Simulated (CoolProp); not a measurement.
A single-stage vapour-compression cycle with the fluid: evaporating at 274.15 K (dew point), condensing at 333.15 K (bubble point), superheat 5 K, subcooling 5 K, compressor efficiency 0.85, no pressure losses. The same conditions are run with several fluids, on thermodynamics alone (safety and materials aside).

The numbers come from the reference Helmholtz-energy equation of state of each fluid (C3F8 (R218): Lemmon 2006; propane: Lemmon 2009; R141b: Lemmon 2006; fluoroethane (R161): Wu 2012; R410A: Lemmon 2003; isopentane: Lemmon 2006) in CoolProp. Blends and air are pseudo-pure fits.

```
fluid                cooling COP  pressure ratio  discharge temperature (K)  refrigerating effect (kJ/kg)  volumetric capacity (kJ/m³)
-------------------  -----------  --------------  -------------------------  ----------------------------  ---------------------------
C3F8 (R218)                 1.70            4.74                      333.1                             …                         1160
propane                     2.81            4.33                      348.5                           233                         2420
R141b                       3.34            8.37                      352.3                             …                          268
fluoroethane (R161)         2.98            4.80                      365.7                           259                         2670
R410A                       2.55            4.66                      368.3                             …                         4030
isopentane                  3.14            7.57                      333.2                           247                          282
```

Question: Complete the blanks.

Answer: 
- C3F8 (R218), refrigerating effect (kJ/kg): 29.2
- R141b, refrigerating effect (kJ/kg): 178
- R410A, refrigerating effect (kJ/kg): 132

The compression ends wet for: C3F8 (R218); isopentane.
